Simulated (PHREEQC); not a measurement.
A made-up water analysis in mmol/kgw, 25 °C, pH 1.88, pe 10.6:

```
constituent  mmol/kgw
-----------  --------
Na                107
K               0.853
Ca               3.17
Mg              0.394
Cl               17.7
S(6)             60.4
Cu(2)          0.0183
Ba               0.02
```

Valence states are taken as typed.

The numbers come from PHREEQC with the ion-association model, phreeqc.dat.

```json
[
 {"quantity": "ionic strength (mol/kgw)", "before": "0.153", "after": "0.136"},
 {"quantity": "Na+ (mol/kgw)", "before": "0.101", "after": "0.103"},
 {"quantity": "SO4-2 (mol/kgw)", "before": "0.0344", "after": "0.0224"},
 {"quantity": "HSO4- (mol/kgw)", "before": "0.0187", "after": "0.0320"},
 {"quantity": "NaSO4- (mol/kgw)", "before": "0.00562", "after": "0.00444"},
 {"quantity": "Ca+2 (mol/kgw)", "before": "0.00183", "after": "0.00193"},
 {"quantity": "SI of Gypsum (CaSO4:2H2O)", "before": "-0.58", "after": "-0.68"},
 {"quantity": "SI of Halite (NaCl)", "before": "-4.57", "after": "-4.60"}
]
```

Question: Which change was made?
(A) Cu(2) from 0.0183 to 0.0549 mmol/kgw
(B) all concentrations times 4 at the same typed pH
(C) temperature from 25 to 65 °C at the same typed pH

Answer: C, temperature from 25 to 65 °C at the same typed pH

Precipitation was switched off in this run. Some of these states are supersaturated (in Barite, for instance). Away from 25 °C the constants follow the database's enthalpies or fits; those with neither stay at their 25 °C values.
